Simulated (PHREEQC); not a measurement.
PHREEQC input (ion-association model, phreeqc.dat):

```
SOLUTION 1
  temp 58
  units mol/kgw
  pH 7 charge
  Cl 0.07
  S(6) 0.11
  Mn(2) 0.11
END
```

Output (species under 1e-10 mol/kgw left out):

```
Initial solution 1.

-----------------------------Solution composition------------------------------

	Elements           Molality       Moles

	Cl                7.000e-02   7.000e-02
	Mn(2)             1.100e-01   1.100e-01
	S(6)              1.100e-01   1.100e-01

----------------------------Description of solution----------------------------

                                       pH  =   1.682      Charge balance
                                       pe  =   4.000
    Specific Conductance (µS/cm,  58°C)  = 35193
                        Density (g/cm³)  =   1.00022
                               Volume (L)  =   1.01894
                        Activity of water  =   0.995
                 Ionic strength (mol/kgw)  =   2.594e-01
                       Mass of water (kg)  =   1.000e+00
                 Total alkalinity (eq/kg)  =  -7.000e-02
                       Temperature (°C)  =  58.00
                  Electrical balance (eq)  =  -9.460e-14
 Percent error, 100*(Cat-|An|)/(Cat+|An|)  =  -0.00
                               Iterations  =   9
                                  Total H  = 1.110824e+02
                                  Total O  = 5.594622e+01

----------------------------Distribution of species----------------------------

                                               Log       Log       Log    mole V
   Species          Molality    Activity  Molality  Activity     Gamma  cm³/mol

   H+              2.673e-02   2.078e-02    -1.573    -1.682    -0.109      0.00
   H2O             5.551e+01   9.954e-01     1.744    -0.002     0.000     18.31
Cl            7.000e-02
   Cl-             6.507e-02   4.433e-02    -1.187    -1.353    -0.167     18.68
   MnCl+           4.803e-03   3.403e-03    -2.319    -2.468    -0.150      1.31
   MnCl2           6.204e-05   6.585e-05    -4.207    -4.181     0.026     58.41
   MnCl3-          1.135e-06   8.040e-07    -5.945    -6.095    -0.150     43.22
Mn(2)         1.100e-01
   Mn+2            6.656e-02   1.885e-02    -1.177    -1.725    -0.548    -17.36
   MnSO4           3.858e-02   4.095e-02    -1.414    -1.388     0.026     12.63
   MnCl+           4.803e-03   3.403e-03    -2.319    -2.468    -0.150      1.31
   MnCl2           6.204e-05   6.585e-05    -4.207    -4.181     0.026     58.41
   MnCl3-          1.135e-06   8.040e-07    -5.945    -6.095    -0.150     43.22
   MnOH+           3.690e-10   2.615e-10    -9.433    -9.583    -0.150     (0)
S(6)          1.100e-01
   HSO4-           4.327e-02   3.127e-02    -1.364    -1.505    -0.141     41.94
   MnSO4           3.858e-02   4.095e-02    -1.414    -1.388     0.026     12.63
   SO4-2           2.815e-02   6.932e-03    -1.550    -2.159    -0.609     18.50

------------------------------Saturation indices-------------------------------

  Phase               SI** log IAP   log K(331 K,   1 atm)

  H2(g)           -11.50    -14.64   -3.14  H2
  H2O(g)           -0.75     -0.00    0.75  H2O
  Hausmannite     -37.40     16.28   53.68  Mn3O4
  Manganite       -18.02      7.32   25.34  MnOOH
  O2(g)           -50.45    -53.51   -3.06  O2
  Pyrochroite     -13.56      1.64   15.20  Mn(OH)2
  Pyrolusite      -23.63     13.00   36.62  MnO2:H2O

**For a gas, SI = log10(fugacity). Fugacity = pressure * phi / 1 atm.
  For ideal gases, phi = 1.
```

Precipitation was switched off in this run. At this temperature some constants are extrapolated from 25 °C, and those without enthalpy data are left unchanged. Rows of some solids may be left out of the saturation table. The pe isn't typed and stays at its default of 4, so the indices of metals, sulfur and redox gases mean little. Solids whose constants lack an enthalpy keep their 25 °C log K in the table.
